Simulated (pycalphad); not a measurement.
An equivalent pycalphad script:

```python
from pycalphad import Database, equilibrium, calculate, variables as v
import numpy as np
db = Database('COST507.tdb')
comps = ['ZR', 'SI', 'VA']
phases = ['BCC_A2', 'DIAMOND_A4', 'HCP_A3', 'LIQUID', 'OMEGA', 'SI2ZR', 'SI2ZR3', 'SI3ZR5', 'SI4ZR5', 'SIZR', 'SIZR2', 'SIZR3']
eq = equilibrium(db, comps, phases, {v.X('SI'): 0.261, v.T: np.arange(2800, 499, -40), v.P: 101325, v.N: 1}, output=['HM', 'SM'])
```

All values are pycalphad results on the COST 507 light-alloy database (1999) (1 atm), not direct measurements. The data set is of 1999 and partly superseded. Amounts are mole fractions of atoms. Kinetics are ignored, which matters at the lower temperatures.

Results at three of the temperatures:

```
T = 1480.00 K, P = 101325 Pa, N = 1 mol of atoms
G = -135646 J/mol, H = -27842 J/mol, S = 72.84 J/(mol K)  (SER reference)
chemical potentials (J/mol): Zr -95625, Si -248961
phase             fraction      x(Zr)      x(Si)
SIZR3               0.8680     0.7500     0.2500
SIZR2               0.1320     0.6667     0.3333
```

```
T = 1040.00 K, P = 101325 Pa, N = 1 mol of atoms
G = -106030 J/mol, H = -42302 J/mol, S = 61.28 J/(mol K)  (SER reference)
chemical potentials (J/mol): Zr -60419, Si -235173
phase             fraction      x(Zr)      x(Si)
SIZR3               0.8680     0.7500     0.2500
SIZR2               0.1320     0.6667     0.3333
```

```
T = 960.00 K, P = 101325 Pa, N = 1 mol of atoms
G = -101226 J/mol, H = -44780 J/mol, S = 58.80 J/(mol K)  (SER reference)
chemical potentials (J/mol): Zr -54854, Si -232525
phase             fraction      x(Zr)      x(Si)
SIZR3               0.8680     0.7500     0.2500
SIZR2               0.1320     0.6667     0.3333
```

Changes of the phase set, refined by bisection:

```tsv
T (°C)	phases above	phases below
2096.0	liquid	liquid + SI3ZR5
1927.0	liquid + SI3ZR5	liquid + SIZR2
1654.3	liquid + SIZR2	SIZR2 + SIZR3
```

Database names, with the compositions (at.%) that they take in these runs: SI3ZR5: Zr 62 Si 38; SIZR2: Zr 67 Si 33; SIZR3: Zr 75 Si 25.
